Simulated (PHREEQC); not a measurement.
Part of a PHREEQC output (ion-association model, wateq4f.dat) (species under 1e-09 mol/kgw left out):

```
Initial solution 1.

-----------------------------Solution composition------------------------------

	Elements           Molality       Moles

	F                 8.620e-02   8.620e-02
	Na                1.200e-03   1.200e-03
	Si                3.000e-07   3.000e-07

----------------------------Description of solution----------------------------

                                       pH  =   2.182      Charge balance
                                       pe  =   4.000
                        Activity of water  =   0.999
                 Ionic strength (mol/kgw)  =   8.348e-03
                       Mass of water (kg)  =   1.000e+00
                 Total alkalinity (eq/kg)  =  -8.500e-02
                       Temperature (°C)  =  20.00
                  Electrical balance (eq)  =  -7.574e-17
 Percent error, 100*(Cat-|An|)/(Cat+|An|)  =  -0.00
                               Iterations  =  16
                                  Total H  = 1.110974e+02
                                  Total O  = 5.550622e+01

----------------------------Distribution of species----------------------------

                                               Log       Log       Log    mole V
   Species          Molality    Activity  Molality  Activity     Gamma  cm³/mol

   H+              7.151e-03   6.576e-03    -2.146    -2.182    -0.036      0.00
   H2O             5.551e+01   9.986e-01     1.744    -0.001     0.000     18.05
F             8.620e-02
   HF              5.649e-02   5.660e-02    -1.248    -1.247     0.001     (0)
   H2F2            9.958e-03   9.977e-03    -2.002    -2.001     0.001     (0)
   F-              6.908e-03   6.274e-03    -2.161    -2.202    -0.042     (0)
   HF2-            1.439e-03   1.307e-03    -2.842    -2.884    -0.042     (0)
   NaF             3.925e-06   3.932e-06    -5.406    -5.405     0.001     (0)
   SiF6-2          3.000e-07   2.072e-07    -6.523    -6.684    -0.161     (0)
Na            1.200e-03
   Na+             1.196e-03   1.089e-03    -2.922    -2.963    -0.041     (0)
   NaF             3.925e-06   3.932e-06    -5.406    -5.405     0.001     (0)
Si            3.000e-07
   SiF6-2          3.000e-07   2.072e-07    -6.523    -6.684    -0.161     (0)

------------------------------Saturation indices-------------------------------

  Phase               SI** log IAP   log K(293 K,   1 atm)

  Chalcedony      -11.51    -15.13   -3.61  SiO2
  Cristobalite    -11.47    -15.13   -3.66  SiO2
  H2(g)           -12.36    -15.49   -3.13  H2
  H2O(g)           -1.64     -0.00    1.64  H2O
  O2(g)           -60.18    -63.04   -2.85  O2
  Quartz          -11.07    -15.13   -4.06  SiO2
  Silicagel       -12.05    -15.13   -3.07  SiO2
  SiO2(a)         -12.37    -15.13   -2.75  SiO2

**For a gas, SI = log10(fugacity). Fugacity = pressure * phi / 1 atm.
  For ideal gases, phi = 1.
```

Task: What share of the F does its main species hold, and what mean charge does dissolved F carry?

Result: HF holds 66 % of the F; over all its species the charge per F is -0.10.

This is a speciation only: nothing precipitates in the calculation. Species that the database lacks are ignored. wateq4f.dat counts part of the HF as a dimer, H2F2, which phreeqc.dat doesn't know; its constant is uncertain. SiF6-2 is the database's only silicon fluoride. Rows of some solids may be left out of the saturation table. The pe isn't typed and stays at its default of 4, so the indices of metals, sulfur and redox gases mean little.
